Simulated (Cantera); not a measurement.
A closed system holds: 1 mol Fe2O3, a varied amount of SO2, 27 mol N2, held at 0.510 bar.

These are equilibrium values from Cantera (NASA tables, ideal gas, pure condensed phases), not measurements of a reactor. Candidate condensed phases: Fe, FeO, FeS, FeSO4, FeS2, Fe2O3, Fe2(SO4)3, Fe3O4, S; 19 gas species. Mutual solubility and eutectic melting of coexisting phases are not modelled. Equilibrium is a limit: real reactors are often held back by kinetics, nucleation or transport.

### Question
What condenses at these points (T in K, n(SO2) in mol): (1050, 1.7); (650, 0.63); (750, 0.12); (650, 1.7); (1350, 1.7)?

### Answer
| T (K) | n(SO2) in mol | condensed phases | Fe condensed (%) |
|---|---|---|---|
| 1050 | 1.7 | Fe2O3 + Fe3O4 | 100.0 |
| 650 | 0.63 | Fe2O3 | 100.0 |
| 750 | 0.12 | Fe2O3 | 100.0 |
| 650 | 1.7 | Fe2O3 | 100.0 |
| 1350 | 1.7 | Fe2O3 + Fe3O4 | 100.0 |
